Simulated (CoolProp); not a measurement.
The fluid at 319.05 K and 0.377 MPa flows at 0.5 m/s in a round tube of 50 mm bore and 1.5 µm roughness, fully developed (64/Re and Nu = 3.66 if laminar; Colebrook and Gnielinski if turbulent). The same conditions are run with several fluids, on thermodynamics alone (safety and materials aside).

Computed with CoolProp (reference Helmholtz-energy equation of state of each fluid (CHF3 (R23): Penoncello 2003; R134a: Tillner-Roth 1994; CH2F2 (R32): Tillner-Roth 1997; methane: Setzmann 1991; dry air: Lemmon 2000)). Blends and air are pseudo-pure fits.

```csv
fluid,Reynolds number,Darcy friction factor,pressure drop (Pa/m),heat-transfer coefficient (W/(m² K)),mass flow (kg/h)
CHF3 (R23),16000,0.0274,0.698,14.1,36.0
R134a,30700,0.0234,0.906,22.8,54.6
CH2F2 (R32),13400,0.0287,0.550,12.7,27.1
methane,4820,0.0378,0.217,11.8,8.10
dry air,5290,0.0368,0.379,9.46,14.6
```

Transport values come from each fluid's own correlations; those of R134a, CH2F2 (R32) are estimates that may be off by 10 % or more.
